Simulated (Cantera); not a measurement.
Source: NASA polynomial tables (part measured, part estimated), evaluated in Cantera. Values are per mole of reaction as written; species without (g) are pure solids or liquids, kept so even where they would boil at 1 bar.

H(g) + KOH → K + H2O(g), with ΔH° = -35.1 kJ and ΔS° = 59.7 J/K at 300 K.

Q: How far is the shortcut ΔG° ≈ ΔH°(300 K) − T·ΔS°(300 K) from the full temperature-dependent value at 425, 475, 525, 575, 625, 675, 725, 775, 825, 875 K?

A: 
```
T (K)  shortcut (kJ)  full (kJ)  difference (kJ)  difference in log10 K  condensed phases
-----  -------------  ---------  ---------------  ---------------------  ----------------
425            -60.5      -60.6              0.1                  -0.01      KOH(s), K(l)
475            -63.5      -63.4             -0.1                   0.01      KOH(s), K(l)
525            -66.5      -66.0             -0.5                   0.05      KOH(s), K(l)
575            -69.5      -67.8             -1.7                   0.15      KOH(s), K(l)
625            -72.5      -69.6             -2.9                   0.24      KOH(s), K(l)
675            -75.5      -71.2             -4.3                   0.33      KOH(s), K(l)
725            -78.5      -72.0             -6.4                   0.46      KOH(l), K(l)
775            -81.4      -72.7             -8.7                   0.59      KOH(l), K(l)
825            -84.4      -73.3            -11.1                   0.70      KOH(l), K(l)
875            -87.4      -73.8            -13.6                   0.81      KOH(l), K(l)
```
The shortcut ignores heat capacities and the phase changes listed.
